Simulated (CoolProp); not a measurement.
CHF3 (R23) at 318.56 K and 0.923 MPa is throttled through a valve to 0.498 MPa with no heat exchange. Each further row changes one setting.

Model: reference Helmholtz-energy equation of state, Penoncello 2003, in CoolProp.

```tsv
case	temperature change (K)	final density (kg/m³)
as stated	-4.6	…
outlet pressure 0.149 MPa	…	…
outlet pressure 0.647 MPa	…	…
```

Question: Complete the blanks.

Answer: 
- as stated, final density (kg/m³): 13.8
- outlet pressure 0.149 MPa, temperature change (K): -8.5
- outlet pressure 0.149 MPa, final density (kg/m³): 4.09
- outlet pressure 0.647 MPa, temperature change (K): -3.0
- outlet pressure 0.647 MPa, final density (kg/m³): 18.0
